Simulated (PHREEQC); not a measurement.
Model water analysis in mmol/kgw, 20 °C, pH 3.11, pe 10.3:

```csv
constituent,mmol/kgw
Na,34
K,0.609
Ca,13.3
Mg,4.7
Cl,20
S(6),25.3
Sr,0.306
```

Na is adjusted to close the charge balance.
Valence states are taken as typed.

The numbers come from PHREEQC with the ion-association model, wateq4f.dat.

Each row changes one thing in this solution. This is a speciation only: nothing precipitates in the calculation.

```csv
case,ionic strength (mol/kgw),SO4-2 (mol/kgw),Ca+2 (mol/kgw),CaSO4 (mol/kgw),Mg+2 (mol/kgw),MgSO4 (mol/kgw),SI of Gypsum (CaSO4:2H2O),SI of Celestite (SrSO4)
as made,0.0852,0.0173,0.00871,0.00456,0.00296,0.00174,-0.03,+0.38
temperature from 20 to 75 °C at the same typed pH,0.0764,0.0144,[?],0.00499,[?],0.00281,-0.05,+0.48
K from 0.609 to 1.22 mmol/kgw,0.0852,[?],0.00871,0.00456,0.00296,0.00174,-0.03,+0.38
```

Task: Some entries are withheld; supply them.

Result: 
- temperature from 20 to 75 °C at the same typed pH, Ca+2 (mol/kgw): 0.00824
- temperature from 20 to 75 °C at the same typed pH, Mg+2 (mol/kgw): 0.00189
- K from 0.609 to 1.22 mmol/kgw, SO4-2 (mol/kgw): 0.0172

Some of these states are supersaturated (in Celestite, for instance). Constants without temperature data keep their 25 °C values here.
